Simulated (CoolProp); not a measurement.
A single-stage vapour-compression cycle with R1234yf: evaporating at 254.15 K (dew point), condensing at 300.15 K (bubble point), superheat 8 K, subcooling 0 K, compressor efficiency 0.65, no pressure losses. Each further row changes one setting.

Computed with CoolProp (reference Helmholtz-energy equation of state, Lemmon 2022).

```
case                              cooling COP  pressure ratio  discharge temperature (K)  refrigerating effect (kJ/kg)  volumetric capacity (kJ/m³)
--------------------------------  -----------  --------------  -------------------------  ----------------------------  ---------------------------
as stated                                2.79            4.60                      320.1                           121                         1050
evaporating temperature 259.15 K         3.28            3.78                      318.3                             …                         1310
condensing temperature 295.15 K          3.25            3.99                          …                           128                         1110
subcooling 5 K                           2.95            4.60                      320.1                           128                         1110
superheat 18 K                           2.84            4.60                      330.6                           130                            …
compressor efficiency 0.55               2.36            4.60                      327.8                           121                         1050
```

Task: Complete the blanks.

Result: 
- evaporating temperature 259.15 K, refrigerating effect (kJ/kg): 125
- condensing temperature 295.15 K, discharge temperature (K): 314.6
- superheat 18 K, volumetric capacity (kJ/m³): 1080
